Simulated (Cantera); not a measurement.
# Dilute partial oxidation

A perfectly stirred reactor is fed with 0.832 % C₂H₆, 0.730 % O₂, 98.4 % N₂, equivalence ratio 4.0, at 4.10 bar; it is held at 1348 K, and followed from long to short residence time.

Detailed kinetics in Cantera: GRI-Mech 3.0 (53 species, 325 reactions).

```csv
τ (s),x C₂H₆,x O₂,x NO₂,x H₂,x H₂O₂,x OH,x C₂H₄
4.2,1.83e-5,0.000114,<1e-12,0.0107,2.38e-10,4.80e-9,0.000281
1.2,3.56e-5,0.000202,1.28e-12,0.0111,6.39e-10,9.67e-9,0.000385
0.36,6.65e-5,0.000342,3.17e-12,0.0114,1.55e-9,2.06e-8,0.000544
0.11,0.000125,0.000570,7.43e-12,0.0114,3.50e-9,4.65e-8,0.000796
0.031,0.000252,0.000989,1.76e-11,0.0110,8.25e-9,1.18e-7,0.00124
0.0092,0.000519,0.00170,3.68e-11,0.0100,2.00e-8,2.92e-7,0.00189
0.0027,0.00112,0.00296,6.24e-11,0.00830,5.76e-8,6.80e-7,0.00275
```
x: mole fraction; the columns are a selection and need not sum to one.
